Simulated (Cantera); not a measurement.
Source: NASA polynomial tables (part measured, part estimated), evaluated in Cantera. Values are per mole of reaction as written; species without (g) are pure solids or liquids, kept so even where they would boil at 1 bar. TiO: taken at fixed stoichiometry.

2 Ti₄O₇ → 3 O₂(g) + 8 TiO

```
T (K)  ΔH° (kJ)  ΔS° (J/K)  ΔG° (kJ)  log10 K
-----  --------  ---------  --------  -------
2598        [?]        [?]       [?]      [?]
2673        [?]        [?]       [?]      [?]
2748     2336.7      415.3    1195.4   -22.72
2823        [?]        [?]       [?]      [?]
2898     2324.4      410.9    1133.5   -20.43
2973        [?]        [?]       [?]      [?]
```

Problem. Some entries are withheld; supply them.

Solution. 
- 2598, ΔH° (kJ): 2349.1
- 2598, ΔS° (J/K): 419.9
- 2598, ΔG° (kJ): 1258.1
- 2598, log10 K: -25.29
- 2673, ΔH° (kJ): 2342.8
- 2673, ΔS° (J/K): 417.6
- 2673, ΔG° (kJ): 1226.7
- 2673, log10 K: -23.97
- 2823, ΔH° (kJ): 2330.5
- 2823, ΔS° (J/K): 413.1
- 2823, ΔG° (kJ): 1164.4
- 2823, log10 K: -21.54
- 2973, ΔH° (kJ): 2318.3
- 2973, ΔS° (J/K): 408.9
- 2973, ΔG° (kJ): 1102.7
- 2973, log10 K: -19.37
